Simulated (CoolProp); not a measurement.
The fluid at 298.15 K and 1.41 MPa flows at 20 m/s in a round tube of 10 mm bore and 45 µm roughness, fully developed (64/Re and Nu = 3.66 if laminar; Colebrook and Gnielinski if turbulent). The same conditions are run with several fluids, on thermodynamics alone (safety and materials aside).

The numbers come from the reference Helmholtz-energy equation of state of each fluid (oxygen: Schmidt 1985; ethane: Bücker 2006; methane: Setzmann 1991; CHF3 (R23): Penoncello 2003; nitrogen: Span 2000) in CoolProp.

```csv
fluid,Reynolds number,Darcy friction factor,pressure drop (Pa/m),heat-transfer coefficient (W/(m² K)),mass flow (kg/h)
oxygen,176000,0.0300,11000,1510,(withheld)
ethane,396000,0.0297,(withheld),(withheld),(withheld)
methane,164000,0.0300,5620,1870,52.9
CHF3 (R23),(withheld),0.0296,26700,3150,(withheld)
nitrogen,178000,0.0300,9580,1490,90.3
```

Q: Fill in the missing entries.

A: 
- oxygen, mass flow (kg/h): 104
- ethane, pressure drop (Pa/m): 11500
- ethane, heat-transfer coefficient (W/(m² K)): 3060
- ethane, mass flow (kg/h): 109
- CHF3 (R23), Reynolds number: 595000
- CHF3 (R23), mass flow (kg/h): 255

Transport values come from each fluid's own correlations.
